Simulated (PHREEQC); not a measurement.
PHREEQC input (ion-association model, phreeqc.dat):

```
SOLUTION 1
  temp 20
  units mol/kgw
  pH 7 charge
  P 0.13
  K 0.13
  F 0.00231
  Na 0.00231
END
```

Output (species under 1e-10 mol/kgw left out):

```
Initial solution 1.

-----------------------------Solution composition------------------------------

	Elements           Molality       Moles

	F                 2.310e-03   2.310e-03
	K                 1.300e-01   1.300e-01
	Na                2.310e-03   2.310e-03
	P                 1.300e-01   1.300e-01

----------------------------Description of solution----------------------------

                                       pH  =   4.475      Charge balance
                                       pe  =   4.000
    Specific Conductance (µS/cm,  20°C)  = 10141
                        Density (g/cm³)  =   1.01035
                               Volume (L)  =   1.00736
                        Activity of water  =   0.996
                 Ionic strength (mol/kgw)  =   1.328e-01
                       Mass of water (kg)  =   1.000e+00
                 Total alkalinity (eq/kg)  =   4.536e-16
                       Temperature (°C)  =  20.00
                  Electrical balance (eq)  =  -3.872e-15
 Percent error, 100*(Cat-|An|)/(Cat+|An|)  =  -0.00
                               Iterations  =  12
                                  Total H  = 1.112724e+02
                                  Total O  = 5.602622e+01

----------------------------Distribution of species----------------------------

                                               Log       Log       Log    mole V
   Species          Molality    Activity  Molality  Activity     Gamma  cm³/mol

   H+              4.111e-05   3.350e-05    -4.386    -4.475    -0.089      0.00
   OH-             2.744e-10   2.034e-10    -9.562    -9.692    -0.130     -3.89
   H2O             5.551e+01   9.955e-01     1.744    -0.002     0.000     18.05
F             2.310e-03
   F-              2.233e-03   1.656e-03    -2.651    -2.781    -0.130     -1.09
   HF              7.381e-05   7.610e-05    -4.132    -4.119     0.013     12.26
   NaF             1.644e-06   1.695e-06    -5.784    -5.771     0.013      7.06
   HF2-            6.041e-07   4.636e-07    -6.219    -6.334    -0.115     22.11
K             1.300e-01
   K+              1.300e-01   9.678e-02    -0.886    -1.014    -0.128      9.10
   KHPO4-          4.384e-05   3.387e-05    -4.358    -4.470    -0.112     38.93
Na            2.310e-03
   Na+             2.308e-03   1.779e-03    -2.637    -2.750    -0.113     -1.30
   NaF             1.644e-06   1.695e-06    -5.784    -5.771     0.013      7.06
   NaHPO4-         8.057e-07   6.225e-07    -6.094    -6.206    -0.112     42.51
P             1.300e-01
   H2PO4-          1.290e-01   9.965e-02    -0.889    -1.002    -0.112     33.76
   HPO4-2          5.196e-04   1.795e-04    -3.284    -3.746    -0.462      8.05
   H3PO4           4.487e-04   4.626e-04    -3.348    -3.335     0.013     47.12
   KHPO4-          4.384e-05   3.387e-05    -4.358    -4.470    -0.112     38.93
   NaHPO4-         8.057e-07   6.225e-07    -6.094    -6.206    -0.112     42.51

------------------------------Saturation indices-------------------------------

  Phase               SI** log IAP   log K(293 K,   1 atm)

  H2(g)           -16.99    -20.08   -3.09  H2
  H2O(g)           -1.64     -0.00    1.63  H2O
  O2(g)           -51.02    -53.87   -2.85  O2

**For a gas, SI = log10(fugacity). Fugacity = pressure * phi / 1 atm.
  For ideal gases, phi = 1.
```

Precipitation was switched off in this run. Rows of some solids may be left out of the saturation table. The pe isn't typed and stays at its default of 4, so the indices of metals, sulfur and redox gases mean little.
